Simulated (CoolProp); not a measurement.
A single-stage vapour-compression cycle with the fluid: evaporating at 305.15 K (dew point), condensing at 359.15 K (bubble point), superheat 2 K, subcooling 8 K, compressor efficiency 0.75, no pressure losses. The same conditions are run with several fluids, on thermodynamics alone (safety and materials aside).

Model: reference Helmholtz-energy equation of state of each fluid (R236FA: Pan 2012; cyclohexane: Zhou 2014; R1234ze(E): Thol 2016; R152A: Outcalt 1996; R142b: Lemmon 2006; benzene: Thol 2012), in CoolProp.

Problem. Rank R236FA, cyclohexane, R1234ze(E), R152A, R142b, benzene by cooling COP, highest first.

Solution. benzene (3.81), cyclohexane (3.71), R142b (3.33), R152A (3.19), R236FA (3.03), R1234ze(E) (2.94)

| fluid | pressure ratio | discharge temperature (K) | refrigerating effect (kJ/kg) | volumetric capacity (kJ/m³) |
|---|---|---|---|---|
| R236FA | 4.19 | 359.1 | 82.3 | 1870 |
| cyclohexane | 6.69 | 364.8 | 299 | 176 |
| R1234ze(E) | 3.72 | 365.8 | 93.8 | 3000 |
| R152A | 3.63 | 381.4 | 182 | 4060 |
| R142b | 3.76 | 369.1 | 134 | 2460 |
| benzene | 6.97 | 383.4 | 347 | 186 |

The compression ends wet for: R236FA.
